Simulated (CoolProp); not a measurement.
CHF3 (R23) at 288.09 K and 1.3 MPa flows at 4.8 m/s in a round tube of 6 mm bore and 15 µm roughness, fully developed (64/Re and Nu = 3.66 if laminar; Colebrook and Gnielinski if turbulent). Each further row changes one setting.

Computed with CoolProp (reference Helmholtz-energy equation of state, Penoncello 2003).

```tsv
case	Reynolds number	Darcy friction factor	pressure drop (Pa/m)	heat-transfer coefficient (W/(m² K))	mass flow (kg/h)
as stated	85100	0.0266	2210	639	21.1
velocity 9.6 m/s	170000	0.0258	8550	1250	42.2
diameter 12 mm	170000	0.0222	919	532	84.5
```

Viscosity comes from a separate model (Shan 2000). Thermal conductivity comes from a separate model (Shan 2000).
